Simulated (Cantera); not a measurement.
Input: 1 mol TEOS, a varied amount of H2O, held at 0.510 bar.

Method: chemical equilibrium by Gibbs-energy minimisation in Cantera with the NASA 1993 tables (ideal gas, pure condensed phases). Candidate condensed phases: C, C6H6, C7H8, C8H18, H2O, Si, SiC, SiO2; 123 gas species. The feed counts by its element totals alone. Mutual solubility and eutectic melting of coexisting phases are not modelled. The tables hold silica as quartz up to 1696 K and as liquid above; real silica turns to tridymite and cristobalite and melts near 1996 K. Gases not in the tables: Si(OH)4. Rates play no part.

Problem. What condenses at these points (T in K, n(H2O) in mol): (1650, 3.8); (1450, 6); (1450, 6.8); (1675, 6.8); (1625, 2.3); (1650, 1.6); (1450, 7.5); (1500, 2.3)?

Solution. 
```csv
T (K),n(H2O) in mol,condensed phases,Si condensed (%)
1650,3.8,SiC + SiO2,97.0
1450,6,SiO2,100.0
1450,6.8,SiO2,100.0
1675,6.8,SiO2,100.0
1625,2.3,C + SiC + SiO2,98.5
1650,1.6,C + SiC,98.1
1450,7.5,SiO2,100.0
1500,2.3,C + SiO2,100.0
```
